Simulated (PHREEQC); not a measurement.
Part of a PHREEQC output (ion-association model, wateq4f.dat) (species under 1e-09 mol/kgw left out):

```
Initial solution 1.

-----------------------------Solution composition------------------------------

	Elements           Molality       Moles

	F                 4.360e-03   4.360e-03
	N(-3)             6.200e-04   6.200e-04
	S(6)              5.500e-05   5.500e-05
	Si                3.100e-04   3.100e-04

----------------------------Description of solution----------------------------

                                       pH  =   2.960      Charge balance
                                       pe  =   4.000
                        Activity of water  =   1.000
                 Ionic strength (mol/kgw)  =   2.087e-03
                       Mass of water (kg)  =   1.000e+00
                 Total alkalinity (eq/kg)  =  -3.850e-03
                       Temperature (°C)  =  20.00
                  Electrical balance (eq)  =   8.272e-17
 Percent error, 100*(Cat-|An|)/(Cat+|An|)  =   0.00
                               Iterations  =  16
                                  Total H  = 1.110179e+02
                                  Total O  = 5.550661e+01

----------------------------Distribution of species----------------------------

                                               Log       Log       Log    mole V
   Species          Molality    Activity  Molality  Activity     Gamma  cm³/mol

   H+              1.149e-03   1.097e-03    -2.940    -2.960    -0.020      0.00
   H2O             5.551e+01   9.999e-01     1.744    -0.000     0.000     18.05
F             4.360e-03
   HF              1.604e-03   1.605e-03    -2.795    -2.795     0.000     (0)
   F-              1.122e-03   1.067e-03    -2.950    -2.972    -0.022     (0)
   SiF6-2          2.674e-04   2.194e-04    -3.573    -3.659    -0.086     (0)
   H2F2            8.017e-06   8.021e-06    -5.096    -5.096     0.000     (0)
   HF2-            6.626e-06   6.299e-06    -5.179    -5.201    -0.022     (0)
N(-3)         6.200e-04
   NH4+            6.197e-04   5.894e-04    -3.208    -3.230    -0.022     (0)
   NH4SO4-         3.304e-07   3.145e-07    -6.481    -6.502    -0.021     (0)
S(6)          5.500e-05
   SO4-2           5.050e-05   4.142e-05    -4.297    -4.383    -0.086     (0)
   HSO4-           4.172e-06   3.969e-06    -5.380    -5.401    -0.022     (0)
   NH4SO4-         3.304e-07   3.145e-07    -6.481    -6.502    -0.021     (0)
Si            3.100e-04
   SiF6-2          2.674e-04   2.194e-04    -3.573    -3.659    -0.086     (0)
   H4SiO4          4.257e-05   4.259e-05    -4.371    -4.371     0.000     (0)

------------------------------Saturation indices-------------------------------

  Phase               SI** log IAP   log K(293 K,   1 atm)

  Chalcedony       -0.76     -4.37   -3.61  SiO2
  Cristobalite     -0.71     -4.37   -3.66  SiO2
  H2(g)           -13.92    -17.05   -3.13  H2
  H2O(g)           -1.64     -0.00    1.64  H2O
  NH3(g)          -11.54     -9.67    1.87  NH3
  O2(g)           -57.07    -59.93   -2.85  O2
  Quartz           -0.32     -4.37   -4.06  SiO2
  Silicagel        -1.30     -4.37   -3.07  SiO2
  SiO2(a)          -1.62     -4.37   -2.75  SiO2

**For a gas, SI = log10(fugacity). Fugacity = pressure * phi / 1 atm.
  For ideal gases, phi = 1.
```

Task: What share of the S does its main species hold, and what mean charge does dissolved S carry?

Result: SO4-2 holds 92 % of the S; over all its species the charge per S is -1.92.

Precipitation was switched off in this run. SiF6-2 is the database's only silicon fluoride. Rows of some solids may be left out of the saturation table. The pe isn't typed and stays at its default of 4, so the indices of metals, sulfur and redox gases mean little.
